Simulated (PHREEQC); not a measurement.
PHREEQC input (ion-association model, wateq4f.dat):

```
SOLUTION 1
  temp 40
  units mmol/kgw
  pH 7 charge
  C(4) 5.2
  K 10.4
  B 17.2
  F 68.8
  Cu(2) 8.6
END
```

Output (species under 1e-12 mol/kgw left out):

```
Initial solution 1.

-----------------------------Solution composition------------------------------

	Elements           Molality       Moles

	B                 1.720e-02   1.720e-02
	C(4)              5.200e-03   5.200e-03
	Cu(2)             8.600e-03   8.600e-03
	F                 6.880e-02   6.880e-02
	K                 1.040e-02   1.040e-02

----------------------------Description of solution----------------------------

                                       pH  =   3.878      Charge balance
                                       pe  =   4.000
                        Activity of water  =   0.999
                 Ionic strength (mol/kgw)  =   3.433e-02
                       Mass of water (kg)  =   1.000e+00
                 Total alkalinity (eq/kg)  =  -4.120e-02
                       Total CO2 (mol/kg)  =   5.200e-03
                       Temperature (°C)  =  40.00
                  Electrical balance (eq)  =   5.630e-15
 Percent error, 100*(Cat-|An|)/(Cat+|An|)  =   0.00
                               Iterations  =  12
                                  Total H  = 1.110286e+02
                                  Total O  = 5.552988e+01

----------------------------Distribution of species----------------------------

                                               Log       Log       Log    mole V
   Species          Molality    Activity  Molality  Activity     Gamma  cm³/mol

   H+              1.531e-04   1.326e-04    -3.815    -3.878    -0.063      0.00
   OH-             2.594e-10   2.158e-10    -9.586    -9.666    -0.080     (0)
   H2O             5.551e+01   9.990e-01     1.744    -0.000     0.000     18.16
B             1.720e-02
   BF4-            1.080e-02   8.896e-03    -1.967    -2.051    -0.084     (0)
   H3BO3           2.447e-03   2.466e-03    -2.611    -2.608     0.003     (0)
   BF3OH-          2.067e-03   1.703e-03    -2.685    -2.769    -0.084     (0)
   BF2(OH)2-       1.873e-03   1.543e-03    -2.727    -2.812    -0.084     (0)
   BF(OH)3-        1.363e-05   1.123e-05    -4.865    -4.950    -0.084     (0)
   H2BO3-          1.687e-08   1.389e-08    -7.773    -7.857    -0.084     (0)
C(4)          5.200e-03
   CO2             5.130e-03   5.171e-03    -2.290    -2.286     0.003     (0)
   CuHCO3+         4.636e-05   3.887e-05    -4.334    -4.410    -0.077     (0)
   HCO3-           2.324e-05   1.965e-05    -4.634    -4.707    -0.073     (0)
   CuCO3           1.871e-07   1.886e-07    -6.728    -6.724     0.003     (0)
   CO3-2           1.742e-11   8.896e-12   -10.759   -11.051    -0.292     (0)
Cu(2)         8.600e-03
   Cu+2            7.591e-03   3.947e-03    -2.120    -2.404    -0.284     (0)
   CuF+            9.618e-04   8.064e-04    -3.017    -3.093    -0.077     (0)
   CuHCO3+         4.636e-05   3.887e-05    -4.334    -4.410    -0.077     (0)
   CuOH+           3.560e-07   2.975e-07    -6.449    -6.527    -0.078     (0)
   Cu2(OH)2+2      3.235e-07   1.599e-07    -6.490    -6.796    -0.306     (0)
   CuCO3           1.871e-07   1.886e-07    -6.728    -6.724     0.003     (0)
   Cu(OH)2         4.647e-09   4.684e-09    -8.333    -8.329     0.003     (0)
F             6.880e-02
   F-              1.184e-02   9.848e-03    -1.927    -2.007    -0.080     (0)
   BF4-            1.080e-02   8.896e-03    -1.967    -2.051    -0.084     (0)
   HF              2.565e-03   2.585e-03    -2.591    -2.587     0.003     (0)
   BF3OH-          2.067e-03   1.703e-03    -2.685    -2.769    -0.084     (0)
   BF2(OH)2-       1.873e-03   1.543e-03    -2.727    -2.812    -0.084     (0)
   CuF+            9.618e-04   8.064e-04    -3.017    -3.093    -0.077     (0)
   HF2-            1.285e-04   1.069e-04    -3.891    -3.971    -0.080     (0)
   BF(OH)3-        1.363e-05   1.123e-05    -4.865    -4.950    -0.084     (0)
   H2F2            9.911e-06   9.990e-06    -5.004    -5.000     0.003     (0)
K             1.040e-02
   K+              1.040e-02   8.661e-03    -1.983    -2.062    -0.079     (0)

------------------------------Saturation indices-------------------------------

  Phase               SI** log IAP   log K(313 K,   1 atm)

  Azurite          -3.78     -1.11    2.67  Cu3(OH)2(CO3)2
  CO2(g)           -0.66     -2.29   -1.62  CO2
  Cu(OH)2          -2.75      5.35    8.10  Cu(OH)2
  CuCO3            -3.82    -13.45   -9.63  CuCO3
  CuF2             -5.33     -6.42   -1.09  CuF2
  CuF2:2H2O        -1.74     -6.42   -4.68  CuF2:2H2O
  H2(g)           -15.76    -18.97   -3.21  H2
  H2O(g)           -1.14     -0.00    1.14  H2O
  Malachite        -2.34      2.12    4.46  Cu2(OH)2CO3
  O2(g)           -46.85    -49.84   -2.98  O2
  Tenorite         -1.73      5.35    7.08  CuO

**For a gas, SI = log10(fugacity). Fugacity = pressure * phi / 1 atm.
  For ideal gases, phi = 1.
```

This is a speciation only: nothing precipitates in the calculation. Complexes and solids missing from the database can't appear. Away from 25 °C the constants follow the database's enthalpies or fits; those with neither stay at their 25 °C values. Real BF4- forms and hydrolyses slowly; the run takes it at equilibrium. Rows of some solids may be left out of the saturation table. The pe isn't typed and stays at its default of 4, so the indices of metals, sulfur and redox gases mean little. Solids whose constants lack an enthalpy keep their 25 °C log K in the table.
